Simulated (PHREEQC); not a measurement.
A PHREEQC input (ion-association model, wateq4f.dat):

```
SOLUTION 1
  temp 11
  units mg/L
  pH 6.9
  pe -0.4
  Na 1.42
  K 0.00265
  Ca 1.24
  Mg 0.405
  Cl 0.873
  S(6) 2.99 as SO4
  Alkalinity 4.35 as HCO3
  Mn(2) 0.00117
  Si 0.0239 as SiO2
  B 0.0269
  Zn 0.00147
  Sr 0.288
END
USE solution 1
EQUILIBRUM_PHASES 1
  Celestite 0 0
  CO2(g) -2 10
END
```

The run finishes with these warnings:
```
WARNING: Unknown input, no keyword has been specified.
WARNING: 	  Celestite 0 0
WARNING: 	  CO2(g) -2 10
```

Its last state differs from that of the intended input:

```tsv
quantity	as run	intended
pH	6.90	5.60
ionic strength (mol/kgw)	0.000242	0.000244
CO2 (mol/kgw)	2.51e-5	0.000520
HSO4- (mol/kgw)	2.69e-10	5.39e-9
CO3-2 (mol/kgw)	2.00e-8	1.03e-9
H2BO3- (mol/kgw)	8.82e-9	4.42e-10
```

The fault: the keyword misspelt. The line should read `EQUILIBRIUM_PHASES 1` where the input has `EQUILIBRUM_PHASES 1`.
